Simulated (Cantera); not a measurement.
Charge: 1 mol SiC, a varied amount of H₂, held at 7.50 Torr.

These are equilibrium values from Cantera (NASA tables, ideal gas, pure condensed phases), not measurements of a reactor. Candidate condensed phases: C, C₆H₆, C₇H₈, C₈H₁₈, Si, SiC; 87 gas species. Rates play no part.

Stable condensed phases, one row left out:

```
T in °C \ n(H₂) in mol
         0.027 0.062 0.098  0.13  0.17   0.2  0.24  0.27  0.31  0.35  0.38  0.42  0.45
   2377      A     A     A     A     A     A     B     B     B     B     B     B     B
   2327      A     A     A     A     A     A     A     A     A     A     A     A     A
   2277      A     A     A     A     A     A     A     A     A     A     A     A     A
   2227      A     A     A     A     A     A     A     A     A     A     A     A     A
   2177      A     A     A     A     A     A     A     A     A     A     A     A     A
   2127      A     A     A     A     A     A     A     A     A     A     A     A     A
   2077      A     A     A     A     A     A     A     A     A     A     A     A     A
   1977      C     C     A     A     A     A     A     A     A     A     A     A     A
   1927      C     C     C     C     C     C     C     C     C     C     C     C     C
   1877      C     C     C     C     C     C     C     C     C     C     C     C     C
   1827      C     C     C     C     C     C     C     C     C     C     C     C     C
   1777      C     C     C     C     C     C     C     C     C     C     C     C     C
```

A: C + SiC; B: C; C: SiC.

Q: Give the row for 2027 °C.

A: 0.027: C + SiC; 0.062: C + SiC; 0.098: C + SiC; 0.13: C + SiC; 0.17: C + SiC; 0.2: C + SiC; 0.24: C + SiC; 0.27: C + SiC; 0.31: C + SiC; 0.35: C + SiC; 0.38: C + SiC; 0.42: C + SiC; 0.45: C + SiC.
